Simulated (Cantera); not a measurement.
Cantera with NASA thermochemical tables; ideal gases at 1 bar, condensed phases pure. Values are per mole of reaction as written; species without (g) are pure solids or liquids, kept so even where they would boil at 1 bar.

2 H2O2(g) + 2 CrN → 2 H2O(g) + NO2(g) + Cr2N

| T (K) | ΔH° (kJ) | ΔS° (J/K) | ΔG° (kJ) | log10 K |
|---|---|---|---|---|
| 448 | -69.5 | 134.6 | -129.8 | 15.13 |
| 548 | [?] | [?] | [?] | [?] |
| 648 | -71.1 | 131.5 | -156.4 | 12.60 |
| 748 | -72.0 | 130.3 | -169.4 | 11.83 |
| 848 | -72.8 | 129.3 | -182.4 | 11.24 |
| 948 | -73.4 | 128.6 | -195.3 | 10.76 |
| 1048 | -73.9 | 128.1 | -208.2 | 10.37 |
| 1148 | [?] | [?] | [?] | [?] |
| 1248 | -74.3 | 127.7 | -233.7 | 9.78 |

Q: Fill in the missing entries.

A: 
- 548, ΔH° (kJ): -70.3
- 548, ΔS° (J/K): 132.9
- 548, ΔG° (kJ): -143.1
- 548, log10 K: 13.64
- 1148, ΔH° (kJ): -74.2
- 1148, ΔS° (J/K): 127.8
- 1148, ΔG° (kJ): -221.0
- 1148, log10 K: 10.05
